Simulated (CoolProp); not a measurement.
A single-stage vapour-compression cycle with the fluid: evaporating at 275.15 K (dew point), condensing at 299.15 K (bubble point), superheat 8 K, subcooling 8 K, compressor efficiency 0.8, no pressure losses. The same conditions are run with several fluids, on thermodynamics alone (safety and materials aside).

Model: reference Helmholtz-energy equation of state of each fluid (vinyl chloride: Thol 2022; R142b: Lemmon 2006; R1233zd(E): Akasaka 2022; isopentane: Lemmon 2006; n-perfluoropentane: Gao 2022; R134a: Tillner-Roth 1994), in CoolProp.

| fluid | cooling COP | pressure ratio | discharge temperature (K) | refrigerating effect (kJ/kg) | volumetric capacity (kJ/m³) |
|---|---|---|---|---|---|
| vinyl chloride | 8.72 | 2.18 | 329.0 | [?] | [?] |
| R142b | 8.81 | [?] | 314.4 | 203 | [?] |
| R1233zd(E) | 8.90 | 2.55 | 312.4 | 189 | [?] |
| isopentane | 8.94 | 2.53 | 307.9 | 340 | 400 |
| n-perfluoropentane | 8.80 | 2.72 | 299.2 | 88.2 | 363 |
| R134a | 8.68 | 2.18 | [?] | 182 | 2710 |

**Question.** Fill in the missing entries.

**Answer.** 
- vinyl chloride, refrigerating effect (kJ/kg): 325
- vinyl chloride, volumetric capacity (kJ/m³): 1680
- R142b, pressure ratio: 2.24
- R142b, volumetric capacity (kJ/m³): 1420
- R1233zd(E), volumetric capacity (kJ/m³): 569
- R134a, discharge temperature (K): 314.1

The compression ends wet for: n-perfluoropentane.
